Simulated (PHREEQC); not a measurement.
PHREEQC input (ion-association model, phreeqc.dat):

```
SOLUTION 1
  temp 25
  units mol/kgw
  pH 7 charge
  N(5) 0.152
  Sr 0.076
END
```

Output (species under 1e-10 mol/kgw left out):

```
Initial solution 1.

-----------------------------Solution composition------------------------------

	Elements           Molality       Moles

	N(5)              1.520e-01   1.520e-01
	Sr                7.600e-02   7.600e-02

----------------------------Description of solution----------------------------

                                       pH  =   6.947      Charge balance
                                       pe  =   4.000
    Specific Conductance (µS/cm,  25°C)  = 13944
                        Density (g/cm³)  =   1.00979
                               Volume (L)  =   1.00623
                        Activity of water  =   0.996
                 Ionic strength (mol/kgw)  =   2.280e-01
                       Mass of water (kg)  =   1.000e+00
                 Total alkalinity (eq/kg)  =  -1.379e-17
                       Temperature (°C)  =  25.00
                  Electrical balance (eq)  =  -2.189e-12
 Percent error, 100*(Cat-|An|)/(Cat+|An|)  =  -0.00
                               Iterations  =   4
                                  Total H  = 1.110124e+02
                                  Total O  = 5.596222e+01

----------------------------Distribution of species----------------------------

                                               Log       Log       Log    mole V
   Species          Molality    Activity  Molality  Activity     Gamma  cm³/mol

   H+              1.427e-07   1.131e-07    -6.846    -6.947    -0.101      0.00
   OH-             1.280e-07   8.915e-08    -6.893    -7.050    -0.157     -3.44
   H2O             5.551e+01   9.961e-01     1.744    -0.002     0.000     18.07
N(5)          1.520e-01
   NO3-            1.520e-01   1.038e-01    -0.818    -0.984    -0.166     29.93
Sr            7.600e-02
   Sr+2            7.600e-02   2.369e-02    -1.119    -1.625    -0.506    -16.91
   SrOH+           1.466e-08   1.070e-08    -7.834    -7.970    -0.136     (0)

------------------------------Saturation indices-------------------------------

  Phase               SI** log IAP   log K(298 K,   1 atm)

  H2(g)           -21.94    -25.04   -3.10  H2
  H2O(g)           -1.50     -0.00    1.50  H2O
  O2(g)           -39.40    -42.30   -2.89  O2

**For a gas, SI = log10(fugacity). Fugacity = pressure * phi / 1 atm.
  For ideal gases, phi = 1.
```

Precipitation was switched off in this run. Rows of some solids may be left out of the saturation table. The pe isn't typed and stays at its default of 4, so the indices of metals, sulfur and redox gases mean little.
